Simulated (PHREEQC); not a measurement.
PHREEQC input (ion-association model, wateq4f.dat):

```
SOLUTION 1
  temp 25
  units mmol/kgw
  pH 7 charge
  N(-3) 4.9
  B 0.16
END
```

Output (species under 1e-10 mol/kgw left out):

```
Initial solution 1.

-----------------------------Solution composition------------------------------

	Elements           Molality       Moles

	B                 1.600e-04   1.600e-04
	N(-3)             4.900e-03   4.900e-03

----------------------------Description of solution----------------------------

                                       pH  =  10.339      Charge balance
                                       pe  =   4.000
                        Activity of water  =   1.000
                 Ionic strength (mol/kgw)  =   3.720e-04
                       Mass of water (kg)  =   1.000e+00
                 Total alkalinity (eq/kg)  =   4.900e-03
                       Temperature (°C)  =  25.00
                  Electrical balance (eq)  =  -7.117e-14
 Percent error, 100*(Cat-|An|)/(Cat+|An|)  =  -0.00
                               Iterations  =   7
                                  Total H  = 1.110281e+02
                                  Total O  = 5.550692e+01

----------------------------Distribution of species----------------------------

                                               Log       Log       Log    mole V
   Species          Molality    Activity  Molality  Activity     Gamma  cm³/mol

   OH-             2.235e-04   2.186e-04    -3.651    -3.660    -0.010     (0)
   H2O             5.551e+01   9.999e-01     1.744    -0.000     0.000     18.07
B             1.600e-04
   H2BO3-          1.484e-04   1.452e-04    -3.828    -3.838    -0.010     (0)
   H3BO3           1.155e-05   1.155e-05    -4.937    -4.937     0.000     (0)
N(-3)         4.900e-03
   NH3             4.528e-03   4.528e-03    -2.344    -2.344     0.000     (0)
   NH4+            3.720e-04   3.638e-04    -3.430    -3.439    -0.010     (0)

------------------------------Saturation indices-------------------------------

  Phase               SI** log IAP   log K(298 K,   1 atm)

  H2(g)           -28.68    -31.83   -3.15  H2
  H2O(g)           -1.51     -0.00    1.51  H2O
  NH3(g)           -4.11     -2.34    1.77  NH3
  O2(g)           -25.83    -28.72   -2.89  O2

**For a gas, SI = log10(fugacity). Fugacity = pressure * phi / 1 atm.
  For ideal gases, phi = 1.
```

This is a speciation only: nothing precipitates in the calculation. Complexes and solids missing from the database can't appear. Rows of some solids may be left out of the saturation table. The pe isn't typed and stays at its default of 4, so the indices of metals, sulfur and redox gases mean little.
